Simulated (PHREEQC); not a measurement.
Metal-bearing waste water

A solution holds 0.011 mol ZnSO4 and 0.071 mol MgSO4 per kg of water, at 10 °C. Closed to the air; pH follows from the charge balance.

The numbers come from PHREEQC with the ion-association model, wateq4f.dat.

Q: Give the saturation index SI = log(IAP/K) of Goslarite (ZnSO4:7H2O), Zincite(c) (ZnO), Epsomite (MgSO4:7H2O), before anything precipitates. Which could form?

A: Goslarite -2.57; Zincite(c) -2.27; Epsomite -1.46. All of them are undersaturated. (pH 6.25.)

Constants without temperature data keep their 25 °C values here.
